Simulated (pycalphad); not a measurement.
# The V-Zr system

Source of the numbers: pycalphad with the COST 507 light-alloy database (1999); pressure 1 atm. The data set is of 1999 and partly superseded. Kinetics are ignored, which matters at the lower temperatures.

Phases 1 to 3 are ordered by rising Zr content. The map covers 500 K to 2400 K; reactions that its mapper missed or could not classify are not listed.

```csv
reaction on cooling,T (K),Zr in phase 1 (wt.%),Zr in phase 2 (wt.%),Zr in phase 3 (wt.%)
BCC_A2 + LIQUID → V2ZR,[?],7.9,47.2,63.6
LIQUID → V2ZR + BCC_A2,1510.2,47.2,68.4,90.3
BCC_A2 → V2ZR + HCP_A3,[?],47.2,95.8,97.7
```

Task: Some entries are withheld; supply them.

Result: 
- BCC_A2 + LIQUID → V2ZR, T (K): 1552.7
- BCC_A2 → V2ZR + HCP_A3, T (K): 1062.9

Database names, with the compositions (at.%) that they take in these runs: V2ZR: V 67 Zr 33. BCC_A2 is bcc; HCP_A3 is hcp.
